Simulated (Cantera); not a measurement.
A Cantera script and what it prints.

```python
import numpy as np
import cantera as ct

gas_names = """
    C CF CF2 CF3 CF4 C2 C2F2 C2F4 C3 C4 C5 F F2
""".split()
cond_names = """
    C(gr)
""".split()


def load(file, names, dense=False):
    # The tables refer to 1 bar. Condensed volumes are neglected.
    table = {s.name: s for s in ct.Species.list_from_file(file)}
    out = []
    for n in names:
        d = dict(table[n].input_data)
        d["thermo"] = dict(d["thermo"], **{"reference-pressure": 1e5})
        if dense:
            d["equation-of-state"] = {"model": "constant-volume", "density": "1e6 g/cm^3"}
        out.append(ct.Species.from_dict(d))
    return out


gas = ct.Solution(thermo="ideal-gas", species=load("nasa_gas.yaml", gas_names))
cond = {s.name: ct.Solution(thermo="fixed-stoichiometry", species=[s], name=s.name)
        for s in load("nasa_condensed.yaml", cond_names, dense=True)}
atoms = {
    'CF4': {'C': 1, 'F': 4},
    'F2': {'F': 2},
}
top_T = {'C(gr)': 4500}  # K; cautious upper limits of use, not melting points


def equilibrate(T, P, feed):
    n = {}
    for name, mol in feed.items():
        for a, k in atoms[name].items():
            n[a] = n.get(a, 0.0) + k * mol
    gas.TPX = T, P, n
    mass = sum(n.values()) * gas.mean_molecular_weight
    gas.equilibrate("TP")
    valid = [c for c in cond.values() if c.min_temp <= T <= top_T.get(c.name, c.max_temp)]
    mix = ct.Mixture([(gas, mass / gas.mean_molecular_weight)] + [(c, 0.0) for c in valid])
    mix.T, mix.P = T, P
    mix.equilibrate("TP", solver="vcs", rtol=1e-11, max_steps=5000)
    return mix


results = []
feed = {'CF4': 1, 'F2': 0.055}  # mol
P = 6000  # Pa
for T in [1500, 1700, 1900, 2100, 2300, 2500, 2700]:
    mix = equilibrate(T, P, feed)
    results.append((T, P, feed, dict(zip(mix.species_names, mix.species_moles))))

top = {s: max(r[3][s] / sum(r[3][g] for g in gas_names) for r in results) for s in gas_names}
cols = sorted((s for s in top if top[s] > 1e-05), key=lambda s: -top[s])[:6]
seen = [c for c in cond_names if any(r[3].get(c, 0) > 1e-12 for r in results)]
print("log10 of partial pressures in bar; condensed amounts in mol")
print(f"{'T/K':>10s}" + "".join(f"{s[:9]:>10s}" for s in cols + seen))
for T, P, feed, n in results:
    ng = sum(n[g] for g in gas_names)
    print(f"{T:10.4g}" + "".join(f"{np.log10(max(n[s] / ng * P / 1e5, 1e-99)):10.3f}" for s in cols)
          + "".join(f"{n.get(c, 0):10.4g}" for c in seen))
```

Result:

```
log10 of partial pressures in bar; condensed amounts in mol
       T/K       CF4         F       CF2       CF3        CF        F2
      1500    -1.267    -2.226   -12.593    -9.249   -21.191    -5.324
      1700    -1.267    -2.226    -8.858    -7.025   -15.316    -6.009
      1900    -1.267    -2.225    -5.914    -5.271   -10.682    -6.551
      2100    -1.275    -2.187    -3.616    -3.898    -7.053    -6.916
      2300    -1.380    -1.864    -2.405    -3.157    -5.034    -6.635
      2500    -1.814    -1.515    -1.889    -2.958    -3.916    -6.247
      2700    -2.854    -1.399    -1.760    -3.279    -3.093    -6.278
```

Equilibrium computed with Cantera from the NASA thermochemical tables; the gas is ideal and each condensed phase is pure. Gases not in the tables: C2F6 and larger saturated fluorocarbons.
